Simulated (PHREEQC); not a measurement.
Solution (25 °C): 0.0076 mol H3AsO3 per kg of water. Closed to the air; pH follows from the charge balance.

Model: ion-association model, wateq4f.dat, run in PHREEQC.

| Quantity | Result |
|---|---|
| pH | 5.63 |
| ionic strength | 2.33e-6 mol/kgw |

| species | molality | activity | log γ |
|---|---|---|---|
| H3AsO3 | 0.00760 | 0.00760 | 0.000 |
| H2AsO3- | 2.33e-6 | 2.32e-6 | -0.001 |
| H+ | 2.32e-6 | 2.32e-6 | -0.001 |
| H4AsO3+ | 8.74e-9 | 8.72e-9 | -0.001 |
| OH- | 4.33e-9 | 4.32e-9 | -0.001 |

Precipitation was switched off in this run.
